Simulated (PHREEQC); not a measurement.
## Brackish or sea water: an equilibrium model

A made-up water analysis in mmol/kgw, 20 °C, pH 6.83, pe 11.4:

```csv
constituent,mmol/kgw
Na,227
K,0.00099
Ca,21
Mg,4.27
Cl,233
S(6),24.9
Alkalinity (meq/kgw),4.93e-06
Li,0.269
Sr,0.0332
O(0) (counted as O atoms),0.52
Ba,0.02
Br,0.0378
```

Valence states are taken as typed.

The numbers come from PHREEQC with the ion-association model, wateq4f.dat.

```json
{
 "ionic_strength": "0.304 mol/kgw",
 "activity_of_water": "0.991",
 "charge_balance_error": "-0.9 %"
}
```

```
species  molality  activity   log γ
-------  --------  --------  ------
Cl-         0.233     0.159  -0.166
Na+         0.223     0.162  -0.139
Ca+2       0.0174   0.00506  -0.536
SO4-2      0.0160   0.00404  -0.598
NaSO4-    0.00439   0.00317  -0.141
CaSO4     0.00363   0.00389   0.030
Mg+2      0.00343   0.00109  -0.499
MgSO4    0.000843  0.000904   0.030
Li+      0.000264  0.000194  -0.134
O2       0.000260  0.000279   0.030
```

This is a speciation only: nothing precipitates in the calculation. Saturation is exceeded, for instance for Barite; the values hold only as long as no solid forms. Species that the database lacks are ignored.
